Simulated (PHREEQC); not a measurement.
Part of a PHREEQC output (ion-association model, wateq4f.dat) (species under 1e-09 mol/kgw left out):

```
Initial solution 1.

-----------------------------Solution composition------------------------------

	Elements           Molality       Moles

	C(4)              1.275e-05   1.275e-05  Equilibrium with CO2(g)
	F                 5.368e-01   5.368e-01
	N(-3)             2.656e-01   2.656e-01
	P                 3.800e-04   3.800e-04
	Si                2.800e-03   2.800e-03

----------------------------Description of solution----------------------------

                                       pH  =   3.193      Charge balance
                                       pe  =   4.000
                        Activity of water  =   0.989
                 Ionic strength (mol/kgw)  =   2.692e-01
                       Mass of water (kg)  =   1.000e+00
                 Total alkalinity (eq/kg)  =  -2.716e-01
                       Total CO2 (mol/kg)  =   1.275e-05
                       Temperature (°C)  =  25.00
                  Electrical balance (eq)  =  -4.424e-17
 Percent error, 100*(Cat-|An|)/(Cat+|An|)  =  -0.00
                               Iterations  =  21
                                  Total H  = 1.123360e+02
                                  Total O  = 5.550776e+01

----------------------------Distribution of species----------------------------

                                               Log       Log       Log    mole V
   Species          Molality    Activity  Molality  Activity     Gamma  cm³/mol

   H+              8.149e-04   6.407e-04    -3.089    -3.193    -0.104      0.00
   H2O             5.551e+01   9.885e-01     1.744    -0.005     0.000     18.07
C(4)          1.275e-05
   CO2             1.274e-05   1.355e-05    -4.895    -4.868     0.027     (0)
   HCO3-           1.277e-08   9.301e-09    -7.894    -8.031    -0.138     (0)
F             5.368e-01
   F-              1.794e-01   1.225e-01    -0.746    -0.912    -0.166     (0)
   HF              1.106e-01   1.177e-01    -0.956    -0.929     0.027     (0)
   HF2-            8.104e-02   5.532e-02    -1.091    -1.257    -0.166     (0)
   H2F2            3.394e-02   3.611e-02    -1.469    -1.442     0.027     (0)
   SiF6-2          2.800e-03   7.510e-04    -2.553    -3.124    -0.571     (0)
N(-3)         2.656e-01
   NH4+            2.656e-01   1.955e-01    -0.576    -0.709    -0.133     (0)
   NH3             1.739e-07   1.739e-07    -6.760    -6.760     0.000     (0)
P             3.800e-04
   H2PO4-          3.569e-04   2.598e-04    -3.447    -3.585    -0.138     (0)
   H3PO4           2.304e-05   2.451e-05    -4.638    -4.611     0.027     (0)
   HPO4-2          9.387e-08   2.518e-08    -7.027    -7.599    -0.571     (0)
Si            2.800e-03
   SiF6-2          2.800e-03   7.510e-04    -2.553    -3.124    -0.571     (0)

------------------------------Saturation indices-------------------------------

  Phase               SI** log IAP   log K(298 K,   1 atm)

  Chalcedony      -11.52    -15.07   -3.55  SiO2
  CO2(g)           -3.40     -4.87   -1.47  CO2
  Cristobalite    -11.48    -15.07   -3.59  SiO2
  H2(g)           -14.39    -17.54   -3.15  H2
  H2O(g)           -1.52     -0.01    1.51  H2O
  NH3(g)           -8.53     -6.76    1.77  NH3
  O2(g)           -54.42    -57.32   -2.89  O2
  Quartz          -11.09    -15.07   -3.98  SiO2
  Silicagel       -12.05    -15.07   -3.02  SiO2
  SiO2(a)         -12.36    -15.07   -2.71  SiO2

**For a gas, SI = log10(fugacity). Fugacity = pressure * phi / 1 atm.
  For ideal gases, phi = 1.
```

Question: What share of the F does its main species hold, and what mean charge does dissolved F carry?

Answer: F- holds 33 % of the F; over all its species the charge per F is -0.50.

This is a speciation only: nothing precipitates in the calculation. Species that the database lacks are ignored. wateq4f.dat counts part of the HF as a dimer, H2F2, which phreeqc.dat doesn't know; its constant is uncertain. H3PO4, which wateq4f.dat lacks, is added to it with the constant of phreeqc.dat. SiF6-2 is the database's only silicon fluoride. Rows of some solids may be left out of the saturation table. The pe isn't typed and stays at its default of 4, so the indices of metals, sulfur and redox gases mean little.
